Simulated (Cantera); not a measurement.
Cantera run:

```python
import numpy as np
import cantera as ct

gas_names = """
    C CF CF2 CF3 CF4 C2 C2F2 C2F4 C3 C4 C5 F F2
""".split()
cond_names = """
    C(gr)
""".split()


# ... load() reads the species with a 1 bar reference pressure and builds the phases ...
atoms = {
    'C2F6': {'C': 2, 'F': 6},
    'F2': {'F': 2},
}
top_T = {'C(gr)': 4500}  # K; cautious upper limits of use, not melting points


# ... equilibrate(T, P, feed) seeds the gas with the atoms and calls Mixture.equilibrate('TP', solver="vcs", rtol=1e-11, max_steps=5000) ...
results = []
feed = {'C2F6': 1, 'F2': 0.011}  # mol
T = 1798  # K
for P in [1, 4.2, 18, 75, 320, 1300, 5600, 24000, 100000]:
    mix = equilibrate(T, P, feed)
    results.append((T, P, feed, dict(zip(mix.species_names, mix.species_moles))))
    x = sorted(zip(gas.X, gas.species_names), reverse=True)
    print(f"T = {T:g} K  P = {P:g} Pa  gas = {mix.phase_moles(0):.4g} mol")
    print("   x: " + "  ".join(f"{s} {v:.3e}" for v, s in x if v > 0.0001))
    print("   condensed (mol): " + ("  ".join(f"{mix.phase(i).name} {mix.phase_moles(i):.4g}"
          for i in range(1, mix.n_phases) if mix.phase_moles(i) > 1e-12) or "none"))
```

Result:

```
T = 1798 K  P = 1 Pa  gas = 3.108 mol
   x: F 5.135e-01  CF2 2.581e-01  CF4 2.240e-01  CF3 3.671e-03  CF 7.810e-04
   condensed (mol): C(gr) 0.4877
T = 1798 K  P = 4.2 Pa  gas = 2.057 mol
   x: CF4 5.720e-01  F 2.212e-01  CF2 2.013e-01  CF3 5.180e-03  CF 3.365e-04
   condensed (mol): C(gr) 0.3981
T = 1798 K  P = 18 Pa  gas = 1.709 mol
   x: CF4 7.995e-01  CF2 1.149e-01  F 8.076e-02  CF3 4.628e-03  CF 1.228e-04
   condensed (mol): C(gr) 0.4286
T = 1798 K  P = 75 Pa  gas = 1.589 mol
   x: CF4 9.078e-01  CF2 6.000e-02  F 2.859e-02  CF3 3.563e-03
   condensed (mol): C(gr) 0.4567
T = 1798 K  P = 320 Pa  gas = 1.541 mol
   x: CF4 9.578e-01  CF2 2.984e-02  F 9.759e-03  CF3 2.581e-03
   condensed (mol): C(gr) 0.4743
T = 1798 K  P = 1300 Pa  gas = 1.522 mol
   x: CF4 9.797e-01  CF2 1.497e-02  F 3.430e-03  CF3 1.849e-03
   condensed (mol): C(gr) 0.4837
T = 1798 K  P = 5600 Pa  gas = 1.513 mol
   x: CF4 9.903e-01  CF2 7.253e-03  CF3 1.294e-03  F 1.150e-03
   condensed (mol): C(gr) 0.489
T = 1798 K  P = 24000 Pa  gas = 1.509 mol
   x: CF4 9.952e-01  CF2 3.512e-03  CF3 9.026e-04  F 3.866e-04
   condensed (mol): C(gr) 0.4917
T = 1798 K  P = 100000 Pa  gas = 1.507 mol
   x: CF4 9.975e-01  CF2 1.723e-03  CF3 6.328e-04  F 1.326e-04
   condensed (mol): C(gr) 0.493
```

Equilibrium computed with Cantera from the NASA thermochemical tables; the gas is ideal and each condensed phase is pure. The feed counts by its element totals alone. Gases not in the tables: C2F6 and larger saturated fluorocarbons.
